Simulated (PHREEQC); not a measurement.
Solution A (2.2 mol/kgw NaOH, 0.33 mol/kgw NaHCO3 and 1.8 mol/kgw NaCl) is mixed with solution B (3.7 mol/kgw NaCl, 0.22 mol/kgw K2SO4 and 0.77 mol/kgw MgCl2) at 25 °C; shares are by mass of water, 1 kg in all. CO2 from the air is kept out. Solids allowed: Arcanite, Bischofite, Bloedite, Brucite, Burkeite, Carnallite, Epsomite, Glaserite, Halite, Hexahydrite, Kainite, Kalicinite, Kieserite, Leonite, Magnesite, Mirabilite, Misenite, Nahcolite, Natron, Schoenite, Sylvite, Thenardite, Trona, MgCl2_4H2O. Others were left out.

Equilibrium calculation in PHREEQC: Pitzer model, pitzer.dat.

```csv
share of solution B,pH,Brucite (mol),Magnesite (mol),Mg in solution (mol/kgw),C in solution (mol/kgw),Mg+2 (mol/kgw)
0,14.18,0,0,0,0.330,0
0.1,14.06,0.0770,0,4.83e-9,0.297,1.40e-10
0.2,13.91,0.154,0,6.22e-9,0.264,1.76e-10
0.35,13.61,0.270,0,1.11e-8,0.214,3.55e-10
0.45,13.27,0.346,0,2.33e-8,0.181,1.08e-9
0.55,11.25,0.419,0.00400,2.16e-5,0.145,7.22e-6
0.65,9.20,0.327,0.115,0.0579,3.46e-5,0.0577
0.8,8.71,0.187,0.0660,0.363,1.83e-5,0.363
0.9,8.56,0.0930,0.0330,0.567,1.67e-5,0.566
1,5.47,0,0,0.770,0,0.770
```

Brucite from share of solution B = 0.05 (pH 14.12), last present at share of solution B = 0.95; Magnesite from share of solution B = 0.55 (pH 11.25), last present at share of solution B = 0.95.

Complexes and solids missing from the database can't appear. In brines, pH and single-ion activities rest on the MacInnes convention.
